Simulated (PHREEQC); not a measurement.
A made-up water analysis in mg/kgw, 25 °C, pH 7.58: Na 3120; K 30.7; Ca 208; Mg 490; Cl 5690; S(6) as SO4 1320; Alkalinity as HCO3 9.22; Ba 2.75.

Cl is adjusted to close the charge balance.
Valence states are taken as typed.

Computed with PHREEQC (Pitzer model, pitzer.dat).

Q: The ionic strength comes out as 0.226 mol/kgw. What activity coefficients do K+, HCO3-, Ca+2, Mg+2, Na+ get?

A: K+ 0.72, HCO3- 0.75, Ca+2 0.27, Mg+2 0.29, Na+ 0.74. Single-ion values are on the MacInnes scale.

This is a speciation only: nothing precipitates in the calculation. The solution is supersaturated, for example in Barite, so a real one may precipitate; this is no full list.
